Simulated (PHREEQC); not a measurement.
Predominance of Mn at 25 °C: total Mn 1e-06 mol/kgw, F 0.0013, in an inert sodium salt; pH is set by adding NaOH or an inert acid, and the ionic strength runs from 0.014 to 0.15 mol/kgw over the map. No CO2 enters from the air. The second axis is pe, inside the stability field of water, with full redox equilibrium. Only these solids could form: Pyrochroite, Pyrolusite, Manganite, Hausmannite, Bixbyite.  Each point names the form that holds most of the Mn.

The numbers come from PHREEQC with the ion-association model, wateq4f.dat.

### Question
Which form predominates at each of these points? (1) pH 11, pe 8 (Eh 0.47 V); (2) pH 1, pe 0.5 (Eh 0.03 V); (3) pH 5, pe 5 (Eh 0.30 V); (4) pH 13, pe -7 (Eh -0.41 V); (5) pH 10, pe 8 (Eh 0.47 V); (6) pH 13, pe -2.5 (Eh -0.15 V); (7) pH 11, pe 0.5 (Eh 0.03 V).

### Answer
(1) Pyrolusite (solid); (2) Mn+2; (3) Mn+2; (4) Pyrochroite (solid); (5) Pyrolusite (solid); (6) Hausmannite (solid); (7) Hausmannite (solid).

Phases and species missing from the database can't appear, and slow reactions may keep a real system off this map.
